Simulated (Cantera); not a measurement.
**Stirred combustor or abatement burner**

A perfectly stirred reactor is fed with C₂H₆ : O₂ : N₂ = 1 : 2.92 : 11 (molar parts), equivalence ratio 1.2, at 0.250 bar; it is adiabatic with a 575 K inlet, and is followed from long to short residence time, starting on the burning branch (τ in s: 0.064, 0.019, 0.0058, 0.0017, 0.00053, 0.00016, 4.8e-05, 1.4e-05, 4.3e-06).

Detailed kinetics in Cantera: GRI-Mech 3.0 (53 species, 325 reactions).

```
τ (s)    T (K)   x C₂H₆     x O₂    x CO      x NO   x C₂H₄  x CH₂CO    x HCO
-------  -----  -------  -------  ------  --------  -------  -------  -------
0.064     2251  6.70e-7  0.00347  0.0566  0.000821  7.06e-7  1.99e-7  1.85e-7
0.019     2195  2.10e-6  0.00526  0.0581  0.000528  1.73e-6  6.12e-7  5.48e-7
0.0058    2139  6.47e-6  0.00714  0.0595  0.000316  4.20e-6  1.80e-6  1.64e-6
0.0017    2091  2.17e-5  0.00922  0.0614  0.000205  1.20e-5  5.72e-6  5.36e-6
0.00053   2047  7.67e-5   0.0129  0.0656  0.000145  4.09e-5  1.94e-5  1.74e-5
0.00016    575   0.0670    0.196  <1e-12    <1e-12   <1e-12   <1e-12   <1e-12
4.8e-5     575   0.0670    0.196  <1e-12    <1e-12   <1e-12   <1e-12   <1e-12
1.4e-5     575   0.0670    0.196  <1e-12    <1e-12   <1e-12   <1e-12   <1e-12
4.3e-6     575   0.0670    0.196  <1e-12    <1e-12   <1e-12   <1e-12   <1e-12
```
x: mole fraction; the columns are a selection and need not sum to one.
